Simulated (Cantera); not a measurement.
Source: NASA polynomial tables (part measured, part estimated), evaluated in Cantera. Values are per mole of reaction as written; species without (g) are pure solids or liquids, kept so even where they would boil at 1 bar. VO: taken at fixed stoichiometry.

H2(g) + V2O5 = V2O4 + H2O(g), with ΔH° = -118.4 kJ and ΔS° = 31.0 J/K at 300 K.

Problem. How far is the shortcut ΔG° ≈ ΔH°(300 K) − T·ΔS°(300 K) from the full temperature-dependent value at 1675, 1825, 1975, 2125, 2275, 2425, 2575 K?

Solution. 
```tsv
T (K)	shortcut (kJ)	full (kJ)	difference (kJ)	difference in log10 K	condensed phases
1675	-170.4	-137.4	-33.0	1.03	V2O5(l), V2O4(s)
1825	-175.1	-133.3	-41.8	1.20	V2O5(l), V2O4(l)
1975	-179.7	-138.2	-41.5	1.10	V2O5(l), V2O4(l)
2125	-184.4	-143.5	-40.8	1.00	V2O5(l), V2O4(l)
2275	-189.0	-149.3	-39.7	0.91	V2O5(l), V2O4(l)
2425	-193.7	-155.5	-38.1	0.82	V2O5(l), V2O4(l)
2575	-198.3	-162.1	-36.2	0.73	V2O5(l), V2O4(l)
```
The shortcut ignores heat capacities and the phase changes listed.
